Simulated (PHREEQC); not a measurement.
Part of a PHREEQC output (ion-association model, phreeqc.dat) (species under 1e-09 mol/kgw left out):

```
Initial solution 1.

-----------------------------Solution composition------------------------------

	Elements           Molality       Moles

	F                 7.738e-01   7.738e-01
	N(-3)             2.518e-01   2.518e-01
	P                 2.700e-02   2.700e-02
	Si                1.250e-01   1.250e-01

----------------------------Description of solution----------------------------

                                       pH  =   2.110      Charge balance
                                       pe  =   4.000
    Specific Conductance (µS/cm,  89°C)  = 43779
                        Density (g/cm³)  =   1.00126
                               Volume (L)  =   1.02424
                        Activity of water  =   0.992
                 Ionic strength (mol/kgw)  =   3.856e-01
                       Mass of water (kg)  =   1.000e+00
                 Total alkalinity (eq/kg)  =  -5.490e-01
                       Temperature (°C)  =  89.00
                           Pressure (atm)  = 500.00
                  Electrical balance (eq)  =   1.906e-12
 Percent error, 100*(Cat-|An|)/(Cat+|An|)  =   0.00
                               Iterations  =   9
                                  Total H  = 1.121344e+02
                                  Total O  = 5.562008e+01

----------------------------Distribution of species----------------------------

                                               Log       Log       Log    mole V
   Species          Molality    Activity  Molality  Activity     Gamma  cm³/mol

   H+              1.027e-02   7.765e-03    -1.988    -2.110    -0.121      0.00
   H2O             5.551e+01   9.924e-01     1.744    -0.003     0.000     18.24
F             7.738e-01
   SiF6-2          1.235e-01   2.554e-02    -0.908    -1.593    -0.685     43.81
   HF              3.059e-02   3.343e-02    -1.514    -1.476     0.039     14.38
   F-              1.648e-03   1.035e-03    -2.783    -2.985    -0.202     -0.94
   HF2-            1.734e-04   1.224e-04    -3.761    -3.912    -0.151     22.99
N(-3)         2.518e-01
   NH4+            2.518e-01   1.482e-01    -0.599    -0.829    -0.230     18.84
   NH3             3.606e-07   3.941e-07    -6.443    -6.404     0.039     24.78
P             2.700e-02
   H3PO4           1.382e-02   1.511e-02    -1.859    -1.821     0.039     46.61
   H2PO4-          1.317e-02   9.023e-03    -1.880    -2.045    -0.164     31.93
   HPO4-2          7.056e-07   1.459e-07    -6.151    -6.836    -0.685      7.59
Si            1.250e-01
   SiF6-2          1.235e-01   2.554e-02    -0.908    -1.593    -0.685     43.81
   H4SiO4          1.465e-03   1.601e-03    -2.834    -2.796     0.039     49.28

------------------------------Saturation indices-------------------------------

  Phase               SI** log IAP   log K(362 K, 500 atm)

  Chalcedony        0.08     -2.79   -2.86  SiO2
  H2(g)           -12.48    -15.80   -3.32  H2
  H2O(g)           -0.05     -0.00    0.05  H2O
  NH3(g)           -6.96     -6.40    0.56  NH3
  O2(g)           -40.81    -44.16   -3.35  O2
  Quartz            0.34     -2.79   -3.13  SiO2
  SiO2(a)          -0.42     -2.79   -2.37  SiO2

**For a gas, SI = log10(fugacity). Fugacity = pressure * phi / 1 atm.
  For ideal gases, phi = 1.
```

**Question.** What share of the Si does its main species hold, and what mean charge does dissolved Si carry?

**Answer.** SiF6-2 holds 99 % of the Si; over all its species the charge per Si is -1.98.

Precipitation was switched off in this run. The solution is supersaturated, for example in Quartz (slow to form), Chalcedony (slow to form), so a real one may precipitate; this is no full list. Species that the database lacks are ignored. Under pressure, the constants of complexes without a molar volume in the database are unreliable. Constants without temperature data keep their 25 °C values here. SiF6-2 is the database's only silicon fluoride. Rows of some solids may be left out of the saturation table. The pe isn't typed and stays at its default of 4, so the indices of metals, sulfur and redox gases mean little. The printed conductance leaves out ions that have no diffusion coefficient in the database. Solids whose constants lack an enthalpy keep their 25 °C log K in the table. Solids without a molar volume get a wrong pressure term in the table.
